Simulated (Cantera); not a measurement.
## Adiabatic ignition

An adiabatic, constant-pressure homogeneous reactor starts with 5.52 % CH₄, 1.65 % C₂H₆, 19.1 % O₂, 71.7 % N₂, 1.99 % H₂O, equivalence ratio 0.88, at 1375 K and 0.987 atm.

Cantera simulation using GRI-Mech 3.0 (53 species, 325 reactions); the numbers are that mechanism's predictions, not measurements.

```
t (s)     T (K)   x CH₄   x C₂H₆    x O₂     x HO₂    x H₂O₂    x CH₂O     x NO₂
--------  -----  ------  -------  ------  --------  --------  --------  --------
4.00e-6    1375  0.0552   0.0165   0.191   9.09e-8  2.09e-10   5.62e-8    <1e-12
9.16e-6    1375  0.0552   0.0165   0.191   5.17e-7   2.28e-9   3.02e-7    <1e-12
2.10e-5    1375  0.0552   0.0165   0.191   3.11e-6   2.86e-8   1.76e-6    <1e-12
4.80e-5    1375  0.0551   0.0165   0.191   1.73e-5   3.68e-7   1.43e-5    <1e-12
0.000110   1375  0.0548   0.0160   0.191   8.93e-5   6.37e-6  0.000204    <1e-12
0.000252   1420  0.0480  0.00946   0.181  0.000362   7.79e-5   0.00308  4.69e-12
0.000577   2567  <1e-12   <1e-12  0.0359   5.57e-6   1.98e-7  1.12e-10   9.75e-8
0.00132    2644  <1e-12   <1e-12  0.0330   6.27e-6   2.62e-7  9.83e-11   6.15e-7
0.00303    2640  <1e-12   <1e-12  0.0317   6.04e-6   2.55e-7  9.88e-11   1.51e-6
0.00693    2635  <1e-12   <1e-12  0.0302   5.77e-6   2.47e-7  9.95e-11   2.51e-6
0.0159     2633  <1e-12   <1e-12  0.0296   5.65e-6   2.44e-7  9.98e-11   2.92e-6
0.0364     2633  <1e-12   <1e-12  0.0295   5.65e-6   2.44e-7  9.98e-11   2.94e-6
0.0833     2633  <1e-12   <1e-12  0.0295   5.65e-6   2.44e-7  9.98e-11   2.94e-6
0.191      2633  <1e-12   <1e-12  0.0295   5.65e-6   2.44e-7  9.98e-11   2.94e-6
0.437      2633  <1e-12   <1e-12  0.0295   5.65e-6   2.44e-7  9.98e-11   2.94e-6
1.00       2633  <1e-12   <1e-12  0.0295   5.65e-6   2.44e-7  9.98e-11   2.94e-6
```
x: mole fraction; the columns are a selection and need not sum to one.

The time of steepest temperature rise is 0.343 ms and the temperature at 1.00 s comes out as 2633 K. The equilibrium temperature is 2633 K. The x(CH₄) at 1.00 s is <1e-12 (gas-phase equilibrium <1e-12) and the x(C₂H₆) at 1.00 s is <1e-12 (gas-phase equilibrium <1e-12). The x(O₂) at 1.00 s comes out as 0.0295 (gas-phase equilibrium 0.0295).
